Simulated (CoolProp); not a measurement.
CF3OCH3 (HFE-143m) at several states: Z from the reference equation and from simpler models built on Tc = 377.9 K, pc = 36.45 bar, ω = 0.289; each cubic takes its own stable root.

Values from CoolProp's reference Helmholtz-energy equation of state, Akasaka 2012.

```csv
T (K),p (bar),phase,reference,van der Waals,Redlich-Kwong,Peng-Robinson
306.7,54.1,liquid,0.1944,0.3331,0.2411,0.2048
289.1,4.27,gas,0.8733,0.9302,…,0.8927
346.9,26.8,liquid,0.1028,0.1862,0.1375,…
261.3,22.8,liquid,0.08670,0.1546,0.1070,0.09086
335,11.2,gas,0.7966,0.8615,0.8314,0.8068
248.4,29.5,liquid,0.1145,…,0.1407,0.1201
```

Fill in the missing entries.


- 289.1, Redlich-Kwong: 0.9087
- 346.9, Peng-Robinson: 0.1148
- 248.4, van der Waals: 0.2039
